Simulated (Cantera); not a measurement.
Cantera run:

```python
import numpy as np
import cantera as ct

gas_names = [...]  # 136 gases of nasa_gas.yaml made of C, H, N, O
cond_names = """
    C(gr) C6H6(L) C7H8(L) C8H18(L),n-octa H2O(s) H2O(L)
""".split()


# ... load() reads the species with a 1 bar reference pressure and builds the phases ...
atoms = {
    'CH4': {'C': 1, 'H': 4},
    'CO2': {'C': 1, 'O': 2},
    'N2': {'N': 2},
}
top_T = {'C(gr)': 4500}  # K; cautious upper limits of use, not melting points


# ... equilibrate(T, P, feed) seeds the gas with the atoms and calls Mixture.equilibrate('TP', solver="vcs", rtol=1e-11, max_steps=5000) ...
results = []
feed = {'CH4': 1, 'CO2': 0.06, 'N2': 0.44}  # mol
T = 1300  # K
P = 28  # Pa
mix = equilibrate(T, P, feed)
results.append((T, P, feed, dict(zip(mix.species_names, mix.species_moles))))
x = sorted(zip(gas.X, gas.species_names), reverse=True)
print(f"T = {T:g} K  P = {P:g} Pa  gas = {mix.phase_moles(0):.4g} mol")
print("   x: " + "  ".join(f"{s} {v:.3e}" for v, s in x if v > 0.001))
print("   condensed (mol): " + ("  ".join(f"{mix.phase(i).name} {mix.phase_moles(i):.4g}"
      for i in range(1, mix.n_phases) if mix.phase_moles(i) > 1e-12) or "none"))
```

Output:

```
T = 1300 K  P = 28 Pa  gas = 2.56 mol
   x: H2 7.812e-01  N2 1.718e-01  CO 4.687e-02
   condensed (mol): C(gr) 0.9398
```

Method: chemical equilibrium by Gibbs-energy minimisation in Cantera with the NASA 1993 tables (ideal gas, pure condensed phases).
